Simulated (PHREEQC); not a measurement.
PHREEQC input (Pitzer model, pitzer.dat):

```
SOLUTION 1
  temp 25
  units mmol/kgw
  pH 7 charge
  C(4) 14
  Na 14
  Br 27
END
```

Output:

```
Initial solution 1.

-----------------------------Solution composition------------------------------

	Elements           Molality       Moles

	Br                2.700e-02   2.700e-02
	C(4)              1.400e-02   1.400e-02
	Na                1.400e-02   1.400e-02

----------------------------Description of solution----------------------------

                                       pH  =   1.946      Charge balance
                                       pe  =   4.000
    Specific Conductance (µS/cm,  25°C)  = 6536
                        Density (g/cm³)  =   0.99901
                               Volume (L)  =   1.00410
                        Activity of water  =   0.999
                 Ionic strength (mol/kgw)  =   2.700e-02
                       Mass of water (kg)  =   1.000e+00
                 Total alkalinity (eq/kg)  =  -1.300e-02
                       Total CO2 (mol/kg)  =   1.400e-02
                       Temperature (°C)  =  25.00
                  Electrical balance (eq)  =  -1.092e-13
 Percent error, 100*(Cat-|An|)/(Cat+|An|)  =  -0.00
                               Iterations  =  13
                         Gamma iterations  =   3
                      Osmotic coefficient  =   0.96597
                         Density of water  =   0.99704
                                  Total H  = 1.110254e+02
                                  Total O  = 5.553422e+01

----------------------------Distribution of species----------------------------

                                                    MacInnes  MacInnes
                                MacInnes       Log       Log       Log    mole V
   Species          Molality    Activity  Molality  Activity     Gamma  cm³/mol

   H+              1.300e-02   1.132e-02    -1.886    -1.946    -0.060      0.00
   OH-             1.062e-12   8.927e-13   -11.974   -12.049    -0.076     -3.95
   H2O             5.551e+01   9.988e-01     1.744    -0.001     0.000     18.07
Br            2.700e-02
   Br-             2.700e-02   2.308e-02    -1.569    -1.637    -0.068     24.79
C(4)          1.400e-02
   CO2             1.400e-02   1.403e-02    -1.854    -1.853     0.001     34.43
   HCO3-           6.290e-07   5.636e-07    -6.201    -6.249    -0.048     24.92
   CO3-2           4.621e-15   2.279e-15   -14.335   -14.642    -0.307     -3.24
Na            1.400e-02
   Na+             1.400e-02   1.212e-02    -1.854    -1.917    -0.063     -1.29

------------------------------Saturation indices-------------------------------

  Phase               SI** log IAP   log K(298 K,   1 atm)

  CO2(g)           -0.38     -1.85   -1.47  CO2
  H2O(g)           -1.50     -0.00    1.50  H2O
  Nahcolite        -7.76    -18.50  -10.74  NaHCO3
  Natron          -17.66    -18.48   -0.82  Na2CO3:10H2O
  Trona           -25.60    -36.98  -11.38  Na3H(CO3)2:2H2O

**For a gas, SI = log10(fugacity). Fugacity = pressure * phi / 1 atm.
  For ideal gases, phi = 1.
```

This is a speciation only: nothing precipitates in the calculation. Rows of some solids may be left out of the saturation table. The pe isn't typed and stays at its default of 4, so the indices of metals, sulfur and redox gases mean little.
